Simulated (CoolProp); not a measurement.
A single-stage vapour-compression cycle with the fluid: evaporating at 309.15 K (dew point), condensing at 359.15 K (bubble point), superheat 2 K, subcooling 5 K, compressor efficiency 0.75, no pressure losses. The same conditions are run with several fluids, on thermodynamics alone (safety and materials aside).

The numbers come from the reference Helmholtz-energy equation of state of each fluid (isobutane: Bücker 2006; R236FA: Pan 2012; R134a: Tillner-Roth 1994; R1234yf: Lemmon 2022; cis-2-butene: Lemmon 2005; carbonyl sulfide: Lemmon 2006) in CoolProp.

Question: Rank isobutane, R236FA, R134a, R1234yf, cis-2-butene, carbonyl sulfide by cooling COP, highest first.

Answer: cis-2-butene (3.79), isobutane (3.40), carbonyl sulfide (3.27), R236FA (3.25), R134a (3.06), R1234yf (2.66)

```csv
fluid,pressure ratio,discharge temperature (K),refrigerating effect (kJ/kg),volumetric capacity (kJ/m³)
isobutane,3.18,359.5,199,2420
R236FA,3.70,359.1,80.6,2070
R134a,3.28,371.9,96.4,4250
R1234yf,3.10,365.5,66.2,3370
cis-2-butene,3.53,368.6,274,1950
carbonyl sulfide,2.72,401.8,163,7800
```

The compression ends wet for: R236FA.
